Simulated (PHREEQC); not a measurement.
PHREEQC input (ion-association model, wateq4f.dat):

```
SOLUTION 1
  temp 25
  units mol/kgw
  pH 7 charge
  Cl 0.00032
  Pb 0.00016
  N(5) 4e-05
  Ag 4e-05
  F 0.0049
  Li 0.0049
  S(6) 0.267
  Na 0.22
  K 0.094
END
```

Output (species under 1e-08 mol/kgw left out):

```
Initial solution 1.

-----------------------------Solution composition------------------------------

	Elements           Molality       Moles

	Ag                4.000e-05   4.000e-05
	Cl                3.200e-04   3.200e-04
	F                 4.900e-03   4.900e-03
	K                 9.400e-02   9.400e-02
	Li                4.900e-03   4.900e-03
	N(5)              4.000e-05   4.000e-05
	Na                2.200e-01   2.200e-01
	Pb                1.600e-04   1.600e-04
	S(6)              2.670e-01   2.670e-01

----------------------------Description of solution----------------------------

                                       pH  =   1.278      Charge balance
                                       pe  =   4.000
                        Activity of water  =   0.989
                 Ionic strength (mol/kgw)  =   4.467e-01
                       Mass of water (kg)  =   1.000e+00
                 Total alkalinity (eq/kg)  =  -2.200e-01
                       Temperature (°C)  =  25.00
                  Electrical balance (eq)  =  -7.643e-13
 Percent error, 100*(Cat-|An|)/(Cat+|An|)  =  -0.00
                               Iterations  =   9
                                  Total H  = 1.112324e+02
                                  Total O  = 5.657434e+01

----------------------------Distribution of species----------------------------

                                               Log       Log       Log    mole V
   Species          Molality    Activity  Molality  Activity     Gamma  cm³/mol

   H+              6.865e-02   5.274e-02    -1.163    -1.278    -0.115      0.00
   H2O             5.551e+01   9.893e-01     1.744    -0.005     0.000     18.07
Ag            4.000e-05
   Ag+             2.448e-05   1.790e-05    -4.611    -4.747    -0.136     (0)
   AgSO4-          9.192e-06   6.721e-06    -5.037    -5.173    -0.136     (0)
   AgCl            6.139e-06   6.804e-06    -5.212    -5.167     0.045     (0)
   AgCl2-          1.900e-07   1.389e-07    -6.721    -6.857    -0.136     (0)
Cl            3.200e-04
   Cl-             3.134e-04   2.042e-04    -3.504    -3.690    -0.186     (0)
   AgCl            6.139e-06   6.804e-06    -5.212    -5.167     0.045     (0)
   AgCl2-          1.900e-07   1.389e-07    -6.721    -6.857    -0.136     (0)
   PbCl+           1.039e-07   7.599e-08    -6.983    -7.119    -0.136     (0)
F             4.900e-03
   HF              4.664e-03   5.169e-03    -2.331    -2.287     0.045     (0)
   F-              1.019e-04   6.536e-05    -3.992    -4.185    -0.193     (0)
   H2F2            6.282e-05   6.962e-05    -4.202    -4.157     0.045     (0)
   NaF             4.834e-06   5.358e-06    -5.316    -5.271     0.045     (0)
   HF2-            2.020e-06   1.296e-06    -5.695    -5.887    -0.193     (0)
   PbF+            1.486e-08   1.087e-08    -7.828    -7.964    -0.136     (0)
K             9.400e-02
   K+              8.346e-02   5.438e-02    -1.079    -1.265    -0.186     (0)
   KSO4-           1.054e-02   7.359e-03    -1.977    -2.133    -0.156     (0)
Li            4.900e-03
   Li+             4.507e-03   3.212e-03    -2.346    -2.493    -0.147     (0)
   LiSO4-          3.926e-04   2.701e-04    -3.406    -3.569    -0.162     (0)
N(5)          4.000e-05
   NO3-            4.000e-05   2.492e-05    -4.398    -4.604    -0.206     (0)
Na            2.200e-01
   Na+             2.003e-01   1.425e-01    -0.698    -0.846    -0.148     (0)
   NaSO4-          1.969e-02   1.375e-02    -1.706    -1.862    -0.156     (0)
   NaF             4.834e-06   5.358e-06    -5.316    -5.271     0.045     (0)
Pb            1.600e-04
   PbSO4           9.136e-05   1.013e-04    -4.039    -3.995     0.045     (0)
   Pb(SO4)2-2      3.581e-05   1.024e-05    -4.446    -4.990    -0.544     (0)
   Pb+2            3.271e-05   9.349e-06    -4.485    -5.029    -0.544     (0)
   PbCl+           1.039e-07   7.599e-08    -6.983    -7.119    -0.136     (0)
   PbF+            1.486e-08   1.087e-08    -7.828    -7.964    -0.136     (0)
S(6)          2.670e-01
   HSO4-           1.466e-01   9.875e-02    -0.834    -1.005    -0.171     (0)
   SO4-2           8.965e-02   1.926e-02    -1.047    -1.715    -0.668     (0)
   NaSO4-          1.969e-02   1.375e-02    -1.706    -1.862    -0.156     (0)
   KSO4-           1.054e-02   7.359e-03    -1.977    -2.133    -0.156     (0)
   LiSO4-          3.926e-04   2.701e-04    -3.406    -3.569    -0.162     (0)
   PbSO4           9.136e-05   1.013e-04    -4.039    -3.995     0.045     (0)
   Pb(SO4)2-2      3.581e-05   1.024e-05    -4.446    -4.990    -0.544     (0)
   AgSO4-          9.192e-06   6.721e-06    -5.037    -5.173    -0.136     (0)

------------------------------Saturation indices-------------------------------

  Phase               SI** log IAP   log K(298 K,   1 atm)

  Ag2O            -19.52     -6.94   12.58  Ag2O
  AgF:4H2O         -9.50     -8.95    0.55  AgF:4H2O
  AgMetal           4.76     -8.75  -13.51  Ag
  Anglesite         1.05     -6.74   -7.79  PbSO4
  Cerargyrite       1.31     -8.44   -9.75  AgCl
  Cotunnite        -7.64    -12.41   -4.77  PbCl2
  H2(g)           -10.56    -13.71   -3.15  H2
  H2O(g)           -1.51     -0.00    1.51  H2O
  Halite           -6.12     -4.54    1.58  NaCl
  Larnakite        -8.94     -9.22   -0.28  PbO:PbSO4
  Litharge        -15.20     -2.48   12.72  PbO
  Massicot        -15.39     -2.48   12.91  PbO
  Matlockite       -3.47    -12.90   -9.43  PbClF
  Minium          -70.57      3.12   73.69  Pb3O4
  Mirabilite       -2.34     -3.45   -1.11  Na2SO4:10H2O
  O2(g)           -62.09    -64.98   -2.89  O2
  Pb(OH)2         -10.63     -2.48    8.15  Pb(OH)2
  Pb2O(OH)2       -31.16     -4.96   26.20  PbO:Pb(OH)2
  Pb2O3           -55.45      5.59   61.04  Pb2O3
  Pb3O2SO4        -22.10    -11.70   10.40  PbSO4:2PbO
  Pb4(OH)6SO4     -35.29    -14.19   21.10  Pb4(OH)6SO4
  Pb4O3SO4        -36.28    -14.18   22.10  PbSO4:3PbO
  PbF2             -5.96    -13.40   -7.44  PbF2
  PbMetal         -17.30    -13.03    4.27  Pb
  PbO:0.3H2O      -15.46     -2.48   12.98  PbO:0.33H2O
  Plattnerite     -41.23      8.07   49.30  PbO2
  Thenardite       -3.23     -3.41   -0.18  Na2SO4

**For a gas, SI = log10(fugacity). Fugacity = pressure * phi / 1 atm.
  For ideal gases, phi = 1.
```

This is a speciation only: nothing precipitates in the calculation. Examples of supersaturated solids here: Cerargyrite, Anglesite. Others may be too. Rows of some solids may be left out of the saturation table. The pe isn't typed and stays at its default of 4, so the indices of metals, sulfur and redox gases mean little.
